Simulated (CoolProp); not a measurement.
A single-stage vapour-compression cycle with the fluid: evaporating at 277.15 K (dew point), condensing at 329.15 K (bubble point), superheat 8 K, subcooling 5 K, compressor efficiency 0.9, no pressure losses. The same conditions are run with several fluids, on thermodynamics alone (safety and materials aside).

The numbers come from the reference Helmholtz-energy equation of state of each fluid (the fluoroketone C6F12O (FK-5-1-12): McLinden 2015; R124: de Vries 1995; CF3OCH3 (HFE-143m): Akasaka 2012; R404A: Lemmon 2003; cis-2-butene: Lemmon 2005; n-butane: Bücker 2006) in CoolProp. Blends and air are pseudo-pure fits.

| fluid | cooling COP | pressure ratio | discharge temperature (K) | refrigerating effect (kJ/kg) | volumetric capacity (kJ/m³) |
|---|---|---|---|---|---|
| the fluoroketone C6F12O (FK-5-1-12) | 3.31 | … | 329.1 | 55.4 | 115 |
| R124 | 3.80 | 4.78 | … | 110 | 1280 |
| CF3OCH3 (HFE-143m) | 3.70 | 4.40 | 340.1 | 133 | 1820 |
| R404A | 3.16 | 3.88 | 344.9 | … | … |
| cis-2-butene | 4.07 | 5.11 | 345.2 | 319 | … |
| n-butane | … | 4.82 | 334.3 | 279 | 856 |

### Question
What belongs in the gaps?

### Answer

- the fluoroketone C6F12O (FK-5-1-12), pressure ratio: 8.37
- R124, discharge temperature (K): 336.5
- R404A, refrigerating effect (kJ/kg): 97.2
- R404A, volumetric capacity (kJ/m³): 3190
- cis-2-butene, volumetric capacity (kJ/m³): 803
- n-butane, cooling COP: 3.95

The compression ends wet for: the fluoroketone C6F12O (FK-5-1-12).
